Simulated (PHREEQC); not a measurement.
A made-up water analysis in mg/kgw, 28 °C, pH 3.62, pe 9.8:

```tsv
constituent	mg/kgw
Na	84.1
K	16.4
Ca	158
Mg	31.6
Cl	71.1
S(6) as SO4	629
Fe(3)	1.49
Al	0.483
Zn	3.62
Ba	1.32
```

Valence states are taken as typed.

Model: ion-association model, wateq4f.dat, run in PHREEQC.

```csv
quantity,before,after
ionic strength (mol/kgw),0.0210,0.0197
SO4-2 (mol/kgw),0.00498,0.00459
Ca+2 (mol/kgw),0.00294,0.00283
Mg+2 (mol/kgw),0.000914,0.000730
HSO4- (mol/kgw),8.20e-5,0.000164
Zn+2 (mol/kgw),3.90e-5,3.77e-5
SI of Jarosite-Na (NaFe3(SO4)2(OH)6),-0.63,-0.92
SI of Gypsum (CaSO4:2H2O),-0.73,-0.73
```

### Question
Which change was made?
(A) all concentrations times 2 at the same typed pH
(B) temperature from 28 to 60 °C at the same typed pH
(C) Fe(3) from 1.49 to 2.98 mg/kgw
(D) Cl from 71.1 to 35.5 mg/kgw

### Answer
B, temperature from 28 to 60 °C at the same typed pH

No solid was allowed to form. Some of these states are supersaturated (in Barite, Jarosite-K, for instance). At this temperature some constants are extrapolated from 25 °C, and those without enthalpy data are left unchanged.
